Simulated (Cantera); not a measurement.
Standard-state values (1 bar) from the NASA 1993 polynomials, evaluated with Cantera. Values are per mole of reaction as written; species without (g) are pure solids or liquids, kept so even where they would boil at 1 bar.

Question: Between 300 and 748 K, where is each reaction favourable under standard conditions?
- TiCl₄(g) + H(g) + NH₃(g) ⇌ NH₄Cl + TiCl₃

Answer: 
- TiCl₄(g) + H(g) + NH₃(g) ⇌ NH₄Cl + TiCl₃: ΔG° is -317 kJ at 300 K and -136 kJ at 748 K; it stays negative (K > 1). ΔH° is -425 kJ and ΔS° -386 J/K at 748 K.
